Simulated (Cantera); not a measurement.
Charge: 1 mol SiC, 1.9 mol CO₂, 12 mol N₂, held at 0.100 bar.

Cantera equilibrium calculation (NASA polynomials, part measured and part estimated; ideal gas, pure solids and liquids). Candidate condensed phases: C, Si, SiC, SiO₂, Si₂N₂O, Si₃N₄; 34 gas species. N₂ is the only nitrogen source here; it is nearly inert below about 1500 K, so the nitride shown seldom forms there in practice. Mutual solubility and eutectic melting of coexisting phases are not modelled. The tables hold silica as quartz up to 1696 K and as liquid above; real silica turns to tridymite and cristobalite and melts near 1996 K. The numbers say what is thermodynamically allowed, not how fast it happens.

Problem. What share of the Si ends up in condensed phases as a function of T (K), at 1023, 1123, 1223, 1323, 1423, 1523, 1623, 1723, 1823, 1923, 2023, 2123, 2223?

Solution. 
```csv
T (K),Si condensed (%),as
1023,100.0,SiO₂(β-quartz)
1123,100.0,SiO₂(β-quartz)
1223,100.0,SiO₂(β-quartz)
1323,100.0,SiO₂(β-quartz) + Si₂N₂O(s)
1423,100.0,SiO₂(β-quartz) + Si₂N₂O(s)
1523,99.9,SiO₂(β-quartz) + Si₂N₂O(s)
1623,98.4,SiO₂(β-quartz) + Si₂N₂O(s)
1723,86.5,SiO₂(condensed) + Si₂N₂O(s)
1823,20.1,Si₂N₂O(s)
1923,8.7,SiC(s) + Si₂N₂O(s)
2023,4.8,SiC(s)
2123,4.3,SiC(s)
2223,2.4,SiC(s)
```
